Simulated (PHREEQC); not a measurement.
PHREEQC input (ion-association model, phreeqc.dat):

```
SOLUTION 1
  temp 20
  units mol/kgw
  pH 7 charge
  Cl 0.0032
  Ca 0.0016
  S(6) 0.05568
  Na 0.00136
END
```

Output (species under 1e-08 mol/kgw left out):

```
Initial solution 1.

-----------------------------Solution composition------------------------------

	Elements           Molality       Moles

	Ca                1.600e-03   1.600e-03
	Cl                3.200e-03   3.200e-03
	Na                1.360e-03   1.360e-03
	S(6)              5.568e-02   5.568e-02

----------------------------Description of solution----------------------------

                                       pH  =   1.233      Charge balance
                                       pe  =   4.000
    Specific Conductance (µS/cm,  20°C)  = 21746
                        Density (g/cm³)  =   1.00201
                               Volume (L)  =   1.00365
                        Activity of water  =   0.998
                 Ionic strength (mol/kgw)  =   9.060e-02
                       Mass of water (kg)  =   1.000e+00
                 Total alkalinity (eq/kg)  =  -1.100e-01
                       Temperature (°C)  =  20.00
                  Electrical balance (eq)  =  -2.594e-10
 Percent error, 100*(Cat-|An|)/(Cat+|An|)  =  -0.00
                               Iterations  =   8
                                  Total H  = 1.111224e+02
                                  Total O  = 5.572894e+01

----------------------------Distribution of species----------------------------

                                               Log       Log       Log    mole V
   Species          Molality    Activity  Molality  Activity     Gamma  cm³/mol

   H+              7.043e-02   5.850e-02    -1.152    -1.233    -0.081      0.00
   H2O             5.551e+01   9.978e-01     1.744    -0.001     0.000     18.05
Ca            1.600e-03
   Ca+2            9.977e-04   4.038e-04    -3.001    -3.394    -0.393    -17.56
   CaSO4           4.111e-04   4.198e-04    -3.386    -3.377     0.009      7.30
   CaHSO4+         1.912e-04   1.507e-04    -3.719    -3.822    -0.103     (0)
Cl            3.200e-03
   Cl-             3.200e-03   2.481e-03    -2.495    -2.605    -0.111     18.15
Na            1.360e-03
   Na+             1.321e-03   1.047e-03    -2.879    -2.980    -0.101     -1.39
   NaSO4-          3.878e-05   3.085e-05    -4.411    -4.511    -0.099     16.26
S(6)          5.568e-02
   HSO4-           3.938e-02   3.104e-02    -1.405    -1.508    -0.103     40.14
   SO4-2           1.566e-02   6.074e-03    -1.805    -2.217    -0.411     14.77
   CaSO4           4.111e-04   4.198e-04    -3.386    -3.377     0.009      7.30
   CaHSO4+         1.912e-04   1.507e-04    -3.719    -3.822    -0.103     (0)
   NaSO4-          3.878e-05   3.085e-05    -4.411    -4.511    -0.099     16.26

------------------------------Saturation indices-------------------------------

  Phase               SI** log IAP   log K(293 K,   1 atm)

  Gypsum           -1.03     -5.61   -4.58  CaSO4:2H2O
  H2(g)           -10.51    -13.59   -3.09  H2
  H2O(g)           -1.63     -0.00    1.63  H2O
  Halite           -7.15     -5.59    1.57  NaCl
  O2(g)           -63.98    -66.84   -2.85  O2

**For a gas, SI = log10(fugacity). Fugacity = pressure * phi / 1 atm.
  For ideal gases, phi = 1.
```

This is a speciation only: nothing precipitates in the calculation. Complexes and solids missing from the database can't appear. Rows of some solids may be left out of the saturation table. The pe isn't typed and stays at its default of 4, so the indices of metals, sulfur and redox gases mean little.
